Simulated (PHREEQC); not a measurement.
Part of a PHREEQC output (ion-association model, wateq4f.dat) (species under 1e-09 mol/kgw left out):

```
Initial solution 1.

-----------------------------Solution composition------------------------------

	Elements           Molality       Moles

	C(4)              4.280e-02   4.280e-02  Equilibrium with CO2(g)
	Cs                5.600e-02   5.600e-02

----------------------------Description of solution----------------------------

                                       pH  =   9.701      Charge balance
                                       pe  =   4.000
                        Activity of water  =   0.998
                 Ionic strength (mol/kgw)  =   6.914e-02
                       Mass of water (kg)  =   1.000e+00
                 Total alkalinity (eq/kg)  =   5.600e-02
                       Total CO2 (mol/kg)  =   4.280e-02
                       Temperature (°C)  =  25.00
                  Electrical balance (eq)  =   2.830e-10
 Percent error, 100*(Cat-|An|)/(Cat+|An|)  =   0.00
                               Iterations  =   8
                                  Total H  = 1.110421e+02
                                  Total O  = 5.563468e+01

----------------------------Distribution of species----------------------------

                                               Log       Log       Log    mole V
   Species          Molality    Activity  Molality  Activity     Gamma  cm³/mol

   OH-             6.366e-05   5.022e-05    -4.196    -4.299    -0.103     (0)
   H2O             5.551e+01   9.983e-01     1.744    -0.001     0.000     18.07
C(4)          4.280e-02
   HCO3-           2.965e-02   2.402e-02    -1.528    -1.619    -0.091     (0)
   CO3-2           1.314e-02   5.661e-03    -1.881    -2.247    -0.366     (0)
   CO2             1.060e-05   1.077e-05    -4.975    -4.968     0.007     (0)
Cs            5.600e-02
   Cs+             5.600e-02   4.493e-02    -1.252    -1.347    -0.096     (0)

------------------------------Saturation indices-------------------------------

  Phase               SI** log IAP   log K(298 K,   1 atm)

  CO2(g)           -3.50     -4.97   -1.47  CO2
  H2(g)           -27.40    -30.55   -3.15  H2
  H2O(g)           -1.51     -0.00    1.51  H2O
  O2(g)           -28.38    -31.28   -2.89  O2

**For a gas, SI = log10(fugacity). Fugacity = pressure * phi / 1 atm.
  For ideal gases, phi = 1.
```

**Question.** What share of the C does its main species hold, and what mean charge does dissolved C carry?

**Answer.** HCO3- holds 69 % of the C; over all its species the charge per C is -1.31.

No solid was allowed to form. Rows of some solids may be left out of the saturation table. The pe isn't typed and stays at its default of 4, so the indices of metals, sulfur and redox gases mean little.
